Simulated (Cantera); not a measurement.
A closed system holds: 1 mol Si, 0.073 mol O2, 3.5 mol H2.

Equilibrium computed with Cantera from the NASA thermochemical tables; the gas is ideal and each condensed phase is pure. Candidate condensed phases: H2O, Si, SiO2; 18 gas species. Each liquid is taken as pure. Mutual solubility and eutectic melting of coexisting phases are not modelled. The tables hold silica as quartz up to 1696 K and as liquid above; real silica turns to tridymite and cristobalite and melts near 1996 K. Rates play no part.

Q: What condenses at these points (T in K, P in Pa): (1373, 0.75); (1598, 18000); (1223, 130000); (1823, 0.10); (1223, 1000000); (1673, 5.6)?

A: 
```json
[
 {"T (K)": "1373", "P in Pa": "0.75", "condensed phases": "Si", "Si condensed (%)": "85.4"},
 {"T (K)": "1598", "P in Pa": "18000", "condensed phases": "Si + SiO2", "Si condensed (%)": "94.6"},
 {"T (K)": "1223", "P in Pa": "130000", "condensed phases": "Si + SiO2", "Si condensed (%)": "100.0"},
 {"T (K)": "1823", "P in Pa": "0.10", "condensed phases": "gas only", "Si condensed (%)": "0.0"},
 {"T (K)": "1223", "P in Pa": "1000000", "condensed phases": "Si + SiO2", "Si condensed (%)": "100.0"},
 {"T (K)": "1673", "P in Pa": "5.6", "condensed phases": "Si", "Si condensed (%)": "82.6"}
]
```
